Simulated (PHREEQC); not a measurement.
2.8 mol of Quartz (SiO2) reacts with 1 kg of water at 60 °C by the database's rate law, with 4.1 m² per mol, salt factor 1. Oxygen is held at 0.21 atm. CO2 from the air is kept out. Nothing may precipitate in this run.

Base run: PHREEQC, ion-association model, phreeqc.dat. Each further column changes one thing. The table gives pH.

```json
[
 {"time (s)": "375000", "base": "6.50", "surface area ten times larger": "6.48", "temperature from 60 to 75 °C": "6.34"},
 {"time (s)": "750000", "base": "6.50", "surface area ten times larger": "6.45", "temperature from 60 to 75 °C": "6.33"},
 {"time (s)": "1120000", "base": "6.50", "surface area ten times larger": "6.43", "temperature from 60 to 75 °C": "6.32"},
 {"time (s)": "1880000", "base": "6.49", "surface area ten times larger": "6.41", "temperature from 60 to 75 °C": "6.31"},
 {"time (s)": "2250000", "base": "6.49", "surface area ten times larger": "6.40", "temperature from 60 to 75 °C": "6.30"},
 {"time (s)": "2620000", "base": "6.49", "surface area ten times larger": "6.39", "temperature from 60 to 75 °C": "6.29"},
 {"time (s)": "3380000", "base": "6.48", "surface area ten times larger": "6.37", "temperature from 60 to 75 °C": "6.28"},
 {"time (s)": "3750000", "base": "6.48", "surface area ten times larger": "6.37", "temperature from 60 to 75 °C": "6.28"},
 {"time (s)": "4120000", "base": "6.47", "surface area ten times larger": "6.36", "temperature from 60 to 75 °C": "6.27"},
 {"time (s)": "4500000", "base": "6.47", "surface area ten times larger": "6.36", "temperature from 60 to 75 °C": "6.27"},
 {"time (s)": "4880000", "base": "6.47", "surface area ten times larger": "6.36", "temperature from 60 to 75 °C": "6.27"},
 {"time (s)": "5620000", "base": "6.46", "surface area ten times larger": "6.35", "temperature from 60 to 75 °C": "6.26"},
 {"time (s)": "6000000", "base": "6.46", "surface area ten times larger": "6.35", "temperature from 60 to 75 °C": "6.25"}
]
```

At this temperature some constants are extrapolated from 25 °C, and those without enthalpy data are left unchanged.
